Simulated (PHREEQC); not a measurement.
A made-up water analysis in mmol/kgw, 75 °C, pH 2.87, pe 12.2:

| constituent | mmol/kgw |
|---|---|
| Na | 7.98 |
| K | 5.95 |
| Ca | 8.32 |
| Mg | 7.78 |
| Cl | 6.56 |
| S(6) | 33.5 |
| Fe(3) | 9.86 |
| Cu(2) | 0.0096 |
| Zn | 0.844 |

Cl is adjusted to close the charge balance.
Valence states are taken as typed.

Equilibrium calculation in PHREEQC: ion-association model, phreeqc.dat.

Task: Give the saturation index SI = log(IAP/K) of Goethite (FeOOH), Hematite (Fe2O3), Sylvite (KCl), Gypsum (CaSO4:2H2O), before anything precipitates. Which could form?

Result: Goethite +6.39; Hematite +14.99; Sylvite -5.66; Gypsum -0.20. Supersaturated: Goethite, Hematite. (pH 2.87.)

At this temperature some constants are extrapolated from 25 °C, and those without enthalpy data are left unchanged.

A positive SI says that a solid can form, not how fast.
